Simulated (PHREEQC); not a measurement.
Part of a PHREEQC output (ion-association model, wateq4f.dat) (species under 1e-09 mol/kgw left out):

```
Initial solution 1.

-----------------------------Solution composition------------------------------

	Elements           Molality       Moles

	Ag                1.100e-03   1.100e-03
	C(4)              1.760e-05   1.760e-05  Equilibrium with CO2(g)
	F                 1.100e-03   1.100e-03

----------------------------Description of solution----------------------------

                                       pH  =   5.811      Charge balance
                                       pe  =   4.000
                        Activity of water  =   1.000
                 Ionic strength (mol/kgw)  =   1.099e-03
                       Mass of water (kg)  =   1.000e+00
                 Total alkalinity (eq/kg)  =  -2.416e-15
                       Total CO2 (mol/kg)  =   1.760e-05
                       Temperature (°C)  =  25.00
                  Electrical balance (eq)  =   4.988e-15
 Percent error, 100*(Cat-|An|)/(Cat+|An|)  =   0.00
                               Iterations  =   8
                                  Total H  = 1.110124e+02
                                  Total O  = 5.550626e+01

----------------------------Distribution of species----------------------------

                                               Log       Log       Log    mole V
   Species          Molality    Activity  Molality  Activity     Gamma  cm³/mol

   H+              1.601e-06   1.545e-06    -5.796    -5.811    -0.015      0.00
   OH-             6.726e-09   6.478e-09    -8.172    -8.189    -0.016     (0)
   H2O             5.551e+01   1.000e+00     1.744    -0.000     0.000     18.07
Ag            1.100e-03
   Ag+             1.097e-03   1.057e-03    -2.960    -2.976    -0.016     (0)
   AgF             2.554e-06   2.554e-06    -5.593    -5.593     0.000     (0)
C(4)          1.760e-05
   CO2             1.355e-05   1.355e-05    -4.868    -4.868     0.000     (0)
   HCO3-           4.047e-06   3.901e-06    -5.393    -5.409    -0.016     (0)
F             1.100e-03
   F-              1.095e-03   1.055e-03    -2.961    -2.977    -0.016     (0)
   AgF             2.554e-06   2.554e-06    -5.593    -5.593     0.000     (0)
   HF              2.444e-06   2.444e-06    -5.612    -5.612     0.000     (0)
   HF2-            1.027e-08   9.891e-09    -7.988    -8.005    -0.016     (0)

------------------------------Saturation indices-------------------------------

  Phase               SI** log IAP   log K(298 K,   1 atm)

  Ag2CO3           -4.81    -15.88  -11.07  Ag2CO3
  Ag2O             -6.91      5.67   12.58  Ag2O
  AgF:4H2O         -6.50     -5.95    0.55  AgF:4H2O
  AgMetal           6.53     -6.98  -13.51  Ag
  CO2(g)           -3.40     -4.87   -1.47  CO2
  H2(g)           -19.62    -22.77   -3.15  H2
  H2O(g)           -1.51     -0.00    1.51  H2O
  O2(g)           -43.94    -46.84   -2.89  O2

**For a gas, SI = log10(fugacity). Fugacity = pressure * phi / 1 atm.
  For ideal gases, phi = 1.
```

**Question.** What share of the C does its main species hold, and what mean charge does dissolved C carry?

**Answer.** CO2 holds 77 % of the C; over all its species the charge per C is -0.23.

Precipitation was switched off in this run. Rows of some solids may be left out of the saturation table. The pe isn't typed and stays at its default of 4, so the indices of metals, sulfur and redox gases mean little.
